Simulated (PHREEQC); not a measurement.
Model water analysis in mg/L, 20 °C, pH 6.92, pe 9.1: Na 85.9; K 53.9; Ca 25.5; Mg 0.18; Cl 80.5; S(6) as SO4 58.9; Alkalinity as HCO3 173; F 0.442; B 0.775.

Valence states are taken as typed.

Model: ion-association model, phreeqc.dat, run in PHREEQC.

Give the saturation index SI = log(IAP/K) of Fluorite (CaF2), Gypsum (CaSO4:2H2O), before anything precipitates. Which could form?

Fluorite -2.07; Gypsum -2.19. All of them are undersaturated. (pH 6.92.)

Real BF4- forms and hydrolyses slowly; the run takes it at equilibrium.

A positive SI says that a solid can form, not how fast.
